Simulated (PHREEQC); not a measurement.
PHREEQC input (ion-association model, phreeqc.dat):

```
SOLUTION 1
  temp 20
  units mmol/kgw
  pH 7 charge
  P 6.4
  C(4) 0.19
  Na 0.38
END
```

Output:

```
Initial solution 1.

-----------------------------Solution composition------------------------------

	Elements           Molality       Moles

	C(4)              1.900e-04   1.900e-04
	Na                3.800e-04   3.800e-04
	P                 6.400e-03   6.400e-03

----------------------------Description of solution----------------------------

                                       pH  =   2.431      Charge balance
                                       pe  =   4.000
    Specific Conductance (µS/cm,  20°C)  = 1301
                        Density (g/cm³)  =   0.99860
                               Volume (L)  =   1.00205
                        Activity of water  =   1.000
                 Ionic strength (mol/kgw)  =   4.329e-03
                       Mass of water (kg)  =   1.000e+00
                 Total alkalinity (eq/kg)  =  -6.020e-03
                       Total CO2 (mol/kg)  =   1.900e-04
                       Temperature (°C)  =  20.00
                  Electrical balance (eq)  =   6.968e-18
 Percent error, 100*(Cat-|An|)/(Cat+|An|)  =   0.00
                               Iterations  =  10
                                  Total H  = 1.110313e+02
                                  Total O  = 5.553220e+01

----------------------------Distribution of species----------------------------

                                               Log       Log       Log    mole V
   Species          Molality    Activity  Molality  Activity     Gamma  cm³/mol

   H+              3.948e-03   3.703e-03    -2.404    -2.431    -0.028      0.00
   OH-             1.985e-12   1.848e-12   -11.702   -11.733    -0.031     -4.29
   H2O             5.551e+01   9.998e-01     1.744    -0.000     0.000     18.05
C(4)          1.900e-04
   CO2             1.900e-04   1.902e-04    -3.721    -3.721     0.000     34.19
   HCO3-           2.283e-08   2.131e-08    -7.642    -7.671    -0.030     24.32
   (CO2)2          5.595e-10   5.601e-10    -9.252    -9.252     0.000     68.37
   NaHCO3          4.368e-12   4.372e-12   -11.360   -11.359     0.000      1.80
   CO3-2           3.189e-16   2.424e-16   -15.496   -15.616    -0.119     -5.61
   NaCO3-          1.328e-18   1.238e-18   -17.877   -17.907    -0.031     -1.49
H(0)          2.040e-16
   H2              1.020e-16   1.021e-16   -15.991   -15.991     0.000     28.61
Na            3.800e-04
   Na+             3.800e-04   3.544e-04    -3.420    -3.450    -0.030     -1.71
   NaHPO4-         4.875e-11   4.551e-11   -10.312   -10.342    -0.030     33.87
   NaHCO3          4.368e-12   4.372e-12   -11.360   -11.359     0.000      1.80
   NaCO3-          1.328e-18   1.238e-18   -17.877   -17.907    -0.031     -1.49
   NaOH            6.545e-26   6.551e-26   -25.184   -25.184     0.000     (0)
O(0)          0.000e+00
   O2              0.000e+00   0.000e+00   -62.040   -62.040     0.000     29.98
P             6.400e-03
   H2PO4-          4.328e-03   4.041e-03    -2.364    -2.393    -0.030     33.35
   H3PO4           2.072e-03   2.074e-03    -2.684    -2.683     0.000     47.12
   HPO4-2          8.684e-08   6.585e-08    -7.061    -7.181    -0.120      6.98
   NaHPO4-         4.875e-11   4.551e-11   -10.312   -10.342    -0.030     33.87
   PO4-3           1.366e-17   7.242e-18   -16.864   -17.140    -0.276    -22.54

------------------------------Saturation indices-------------------------------

  Phase               SI** log IAP   log K(293 K,   1 atm)

  CO2(g)           -2.31     -3.72   -1.41  CO2
  H2(g)           -12.90    -15.99   -3.09  H2
  H2O(g)           -1.63     -0.00    1.63  H2O
  O2(g)           -59.19    -62.04   -2.85  O2

**For a gas, SI = log10(fugacity). Fugacity = pressure * phi / 1 atm.
  For ideal gases, phi = 1.
```

No solid was allowed to form. Rows of some solids may be left out of the saturation table. The pe isn't typed and stays at its default of 4, so the indices of metals, sulfur and redox gases mean little.
